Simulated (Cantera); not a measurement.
Reactions in the system Cl-H-Li-N

Standard-state values (1 bar) from the NASA 1993 polynomials, evaluated with Cantera. Values are per mole of reaction as written; species without (g) are pure solids or liquids, kept so even where they would boil at 1 bar.

4 HCl(g) + 3 Li(g) + N(g) ⇌ 3 LiCl + NH₄Cl

| T (K) | ΔH° (kJ) | ΔS° (J/K) | ΔG° (kJ) | log10 K |
|---|---|---|---|---|
| 598 | -2100.9 | -1000.1 | -1502.9 | 131.27 |
| 623 | -2099.2 | -997.3 | -1477.9 | 123.91 |
| 648 | -2097.4 | -994.4 | -1453.0 | 117.12 |
| 673 | -2095.5 | -991.5 | -1428.2 | 110.85 |
| 698 | -2093.4 | -988.6 | -1403.4 | 105.02 |
| 723 | -2091.3 | -985.6 | -1378.8 | 99.61 |
| 748 | -2089.1 | -982.6 | -1354.2 | 94.56 |
| 773 | -2086.8 | -979.5 | -1329.6 | 89.85 |
